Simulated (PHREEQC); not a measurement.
PHREEQC input (ion-association model, phreeqc.dat):

```
SOLUTION 1
  temp 25
  units mol/kgw
  pH 7 charge
  P 0.0086
  C(4) 0.0041
  Na 0.0082
END
```

Output:

```
Initial solution 1.

-----------------------------Solution composition------------------------------

	Elements           Molality       Moles

	C(4)              4.100e-03   4.100e-03
	Na                8.200e-03   8.200e-03
	P                 8.600e-03   8.600e-03

----------------------------Description of solution----------------------------

                                       pH  =   3.727      Charge balance
                                       pe  =   4.000
    Specific Conductance (µS/cm,  25°C)  = 700
                        Density (g/cm³)  =   0.99783
                               Volume (L)  =   1.00338
                        Activity of water  =   1.000
                 Ionic strength (mol/kgw)  =   8.408e-03
                       Mass of water (kg)  =   1.000e+00
                 Total alkalinity (eq/kg)  =  -4.000e-04
                       Total CO2 (mol/kg)  =   4.100e-03
                       Temperature (°C)  =  25.00
                  Electrical balance (eq)  =   6.046e-16
 Percent error, 100*(Cat-|An|)/(Cat+|An|)  =   0.00
                               Iterations  =  10
                                  Total H  = 1.110301e+02
                                  Total O  = 5.554883e+01

----------------------------Distribution of species----------------------------

                                               Log       Log       Log    mole V
   Species          Molality    Activity  Molality  Activity     Gamma  cm³/mol

   H+              2.039e-04   1.874e-04    -3.690    -3.727    -0.037      0.00
   OH-             5.952e-11   5.400e-11   -10.225   -10.268    -0.042     -4.04
   H2O             5.551e+01   9.996e-01     1.744    -0.000     0.000     18.07
C(4)          4.100e-03
   CO2             4.089e-03   4.097e-03    -2.388    -2.388     0.001     34.43
   HCO3-           1.066e-05   9.720e-06    -4.972    -5.012    -0.040     24.76
   (CO2)2          3.074e-07   3.080e-07    -6.512    -6.511     0.001     68.87
   NaHCO3          4.071e-08   4.079e-08    -7.390    -7.389     0.001      1.80
   CO3-2           3.524e-12   2.433e-12   -11.453   -11.614    -0.161     -5.04
   NaCO3-          3.720e-13   3.380e-13   -12.430   -12.471    -0.042     -0.94
H(0)          4.962e-19
   H2              2.481e-19   2.486e-19   -18.605   -18.605     0.001     28.61
Na            8.200e-03
   Na+             8.200e-03   7.462e-03    -2.086    -2.127    -0.041     -1.39
   NaHCO3          4.071e-08   4.079e-08    -7.390    -7.389     0.001      1.80
   NaHPO4-         4.043e-08   3.685e-08    -7.393    -7.434    -0.040     34.07
   NaCO3-          3.720e-13   3.380e-13   -12.430   -12.471    -0.042     -0.94
   NaOH            4.021e-23   4.029e-23   -22.396   -22.395     0.001     (0)
O(0)          0.000e+00
   O2              0.000e+00   0.000e+00   -55.172   -55.171     0.001     30.40
P             8.600e-03
   H2PO4-          8.386e-03   7.644e-03    -2.076    -2.117    -0.040     33.27
   H3PO4           2.105e-04   2.109e-04    -3.677    -3.676     0.001     47.41
   HPO4-2          3.683e-06   2.533e-06    -5.434    -5.596    -0.163      6.94
   NaHPO4-         4.043e-08   3.685e-08    -7.393    -7.434    -0.040     34.07
   PO4-3           1.447e-14   6.093e-15   -13.840   -14.215    -0.376    -22.74

------------------------------Saturation indices-------------------------------

  Phase               SI** log IAP   log K(298 K,   1 atm)

  CO2(g)           -0.92     -2.39   -1.47  CO2
  H2(g)           -15.50    -18.60   -3.10  H2
  H2O(g)           -1.50     -0.00    1.50  H2O
  O2(g)           -52.28    -55.17   -2.89  O2

**For a gas, SI = log10(fugacity). Fugacity = pressure * phi / 1 atm.
  For ideal gases, phi = 1.
```

No solid was allowed to form. Rows of some solids may be left out of the saturation table. The pe isn't typed and stays at its default of 4, so the indices of metals, sulfur and redox gases mean little.
